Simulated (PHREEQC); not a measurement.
Part of a PHREEQC output (ion-association model, phreeqc.dat) (species under 1e-09 mol/kgw left out):

```
Initial solution 1.

-----------------------------Solution composition------------------------------

	Elements           Molality       Moles

	Al                2.060e-03   2.060e-03
	Ca                1.219e-02   1.219e-02
	Cl                6.028e-03   6.028e-03
	Cu(2)             4.042e-04   4.042e-04
	F                 2.493e-05   2.493e-05
	K                 8.237e-04   8.237e-04
	Mg                3.392e-04   3.392e-04
	Na                1.676e-02   1.676e-02
	O(0)              1.141e-05   1.141e-05
	S(6)              2.172e-02   2.172e-02
	Zn                4.282e-04   4.282e-04

----------------------------Description of solution----------------------------

                                       pH  =   3.910
                                       pe  =  11.700
    Specific Conductance (µS/cm,  25°C)  = 3736
                        Density (g/cm³)  =   1.00016
                               Volume (L)  =   1.00316
                        Activity of water  =   0.999
                 Ionic strength (mol/kgw)  =   6.080e-02
                       Mass of water (kg)  =   1.000e+00
                 Total alkalinity (eq/kg)  =  -2.315e-04
                       Temperature (°C)  =  25.00
                  Electrical balance (eq)  =   1.218e-03
 Percent error, 100*(Cat-|An|)/(Cat+|An|)  =   1.66
                               Iterations  =  12
                                  Total H  = 1.110127e+02
                                  Total O  = 5.559314e+01

---------------------------------Redox couples---------------------------------

	Redox couple             pe  Eh (volts)

	O(-2)/O(0)          16.3008      0.9643

----------------------------Distribution of species----------------------------

                                               Log       Log       Log    mole V
   Species          Molality    Activity  Molality  Activity     Gamma  cm³/mol

   H+              1.455e-04   1.230e-04    -3.837    -3.910    -0.073      0.00
   H2O             5.551e+01   9.991e-01     1.744    -0.000     0.000     18.07
Al            2.060e-03
   AlSO4+          1.464e-03   1.184e-03    -2.834    -2.927    -0.092     (0)
   Al(SO4)2-       2.927e-04   2.367e-04    -3.534    -3.626    -0.092     (0)
   Al+3            2.674e-04   5.923e-05    -3.573    -4.227    -0.655    -41.30
   AlF+2           2.465e-05   1.101e-05    -4.608    -4.958    -0.350     (0)
   AlOH+2          1.070e-05   4.778e-06    -4.971    -5.321    -0.350    -27.23
   Al(OH)2+        3.720e-07   3.041e-07    -6.429    -6.517    -0.087     (0)
   AlF2+           1.255e-07   1.026e-07    -6.901    -6.989    -0.087     (0)
   AlHSO4+2        3.003e-08   1.292e-08    -7.522    -7.889    -0.366     (0)
Ca            1.219e-02
   Ca+2            8.138e-03   3.652e-03    -2.089    -2.437    -0.348    -17.57
   CaSO4           4.049e-03   4.106e-03    -2.393    -2.387     0.006      7.50
   CaHSO4+         4.100e-06   3.320e-06    -5.387    -5.479    -0.092     (0)
Cl            6.028e-03
   Cl-             6.024e-03   4.828e-03    -2.220    -2.316    -0.096     18.27
   CuCl+           1.884e-06   1.514e-06    -5.725    -5.820    -0.095      0.86
   ZnCl+           1.760e-06   1.414e-06    -5.755    -5.850    -0.095    -13.97
   ZnCl2           7.049e-09   7.148e-09    -8.152    -8.146     0.006    102.03
   CuCl2           3.870e-09   3.925e-09    -8.412    -8.406     0.006     31.02
Cu(2)         4.042e-04
   Cu+2            2.540e-04   1.165e-04    -3.595    -3.934    -0.339    -26.07
   CuSO4           1.483e-04   1.504e-04    -3.829    -3.823     0.006     13.09
   CuCl+           1.884e-06   1.514e-06    -5.725    -5.820    -0.095      0.86
   CuOH+           1.177e-08   9.461e-09    -7.929    -8.024    -0.095     (0)
   CuCl2           3.870e-09   3.925e-09    -8.412    -8.406     0.006     31.02
F             2.493e-05
   AlF+2           2.465e-05   1.101e-05    -4.608    -4.958    -0.350     (0)
   AlF2+           1.255e-07   1.026e-07    -6.901    -6.989    -0.087     (0)
   F-              2.330e-08   1.859e-08    -7.633    -7.731    -0.098     -1.11
   HF              3.382e-09   3.430e-09    -8.471    -8.465     0.006     12.50
K             8.237e-04
   K+              7.894e-04   6.313e-04    -3.103    -3.200    -0.097      9.19
   KSO4-           3.430e-05   2.804e-05    -4.465    -4.552    -0.087     34.31
Mg            3.392e-04
   Mg+2            2.026e-04   9.349e-05    -3.693    -4.029    -0.336    -21.27
   MgSO4           1.366e-04   1.386e-04    -3.864    -3.858     0.006      5.84
Na            1.676e-02
   Na+             1.625e-02   1.322e-02    -1.789    -1.879    -0.090     -1.18
   NaSO4-          5.124e-04   4.189e-04    -3.290    -3.378    -0.087     15.66
O(0)          1.141e-05
   O2              5.706e-06   5.787e-06    -5.244    -5.238     0.006     30.40
S(6)          2.172e-02
   SO4-2           1.450e-02   6.322e-03    -1.839    -2.199    -0.360     15.32
   CaSO4           4.049e-03   4.106e-03    -2.393    -2.387     0.006      7.50
   AlSO4+          1.464e-03   1.184e-03    -2.834    -2.927    -0.092     (0)
   NaSO4-          5.124e-04   4.189e-04    -3.290    -3.378    -0.087     15.66
   Al(SO4)2-       2.927e-04   2.367e-04    -3.534    -3.626    -0.092     (0)
   ZnSO4           1.590e-04   1.613e-04    -3.799    -3.792     0.006     21.71
   CuSO4           1.483e-04   1.504e-04    -3.829    -3.823     0.006     13.09
   MgSO4           1.366e-04   1.386e-04    -3.864    -3.858     0.006      5.84
   HSO4-           9.338e-05   7.562e-05    -4.030    -4.121    -0.092     40.47
   KSO4-           3.430e-05   2.804e-05    -4.465    -4.552    -0.087     34.31
   Zn(SO4)2-2      1.926e-05   8.288e-06    -4.715    -5.082    -0.366    -11.88
   CaHSO4+         4.100e-06   3.320e-06    -5.387    -5.479    -0.092     (0)
   AlHSO4+2        3.003e-08   1.292e-08    -7.522    -7.889    -0.366     (0)
Zn            4.282e-04
   Zn+2            2.482e-04   1.088e-04    -3.605    -3.963    -0.358    -24.81
   ZnSO4           1.590e-04   1.613e-04    -3.799    -3.792     0.006     21.71
   Zn(SO4)2-2      1.926e-05   8.288e-06    -4.715    -5.082    -0.366    -11.88
   ZnCl+           1.760e-06   1.414e-06    -5.755    -5.850    -0.095    -13.97
   ZnCl2           7.049e-09   7.148e-09    -8.152    -8.146     0.006    102.03
   ZnOH+           1.196e-09   9.689e-10    -8.922    -9.014    -0.092     (0)

------------------------------Saturation indices-------------------------------

  Phase               SI** log IAP   log K(298 K,   1 atm)

  Al(OH)3(a)       -3.30      7.50   10.80  Al(OH)3
  Alunite           4.58      3.18   -1.40  KAl3(SO4)2(OH)6
  Fluorite         -7.30    -17.90  -10.60  CaF2
  Gibbsite         -0.61      7.50    8.11  Al(OH)3
  Gypsum           -0.06     -4.64   -4.58  CaSO4:2H2O
  H2(g)           -31.27    -34.37   -3.10  H2
  H2O(g)           -1.50     -0.00    1.50  H2O
  Halite           -5.77     -4.20    1.57  NaCl
  O2(g)            -2.35     -5.24   -2.89  O2
  Sylvite          -6.42     -5.52    0.90  KCl
  Zn(OH)2(e)       -7.64      3.86   11.50  Zn(OH)2

**For a gas, SI = log10(fugacity). Fugacity = pressure * phi / 1 atm.
  For ideal gases, phi = 1.
```

Question: What share of the F does its main species hold, and what mean charge does dissolved F carry?

Answer: AlF+2 holds 99 % of the F; over all its species the charge per F is 1.98.

No solid was allowed to form. Fluoro complexes past AlF4- and FeF3 are missing from the database. Rows of some solids may be left out of the saturation table. The printed conductance leaves out ions that have no diffusion coefficient in the database.
